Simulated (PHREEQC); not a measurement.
Dissolve 39 mmol/kgw Cu(BF4)2, 150 mmol/kgw HBF4 and 0.072 mmol/kgw Na2SO4 at 20 °C. Closed to the air; pH follows from the charge balance.

All values are PHREEQC results (ion-association model, wateq4f.dat), not measurements.

Task: Give the saturation index SI = log(IAP/K) of Chalcanthite (CuSO4:5H2O), CuF2:2H2O (CuF2:2H2O), before anything precipitates. Which could form?

Result: Chalcanthite -4.73; CuF2:2H2O -5.37. All of them are undersaturated. (pH 0.94.)

Real BF4- forms and hydrolyses slowly; the run takes it at equilibrium.

A positive SI says that a solid can form, not how fast.
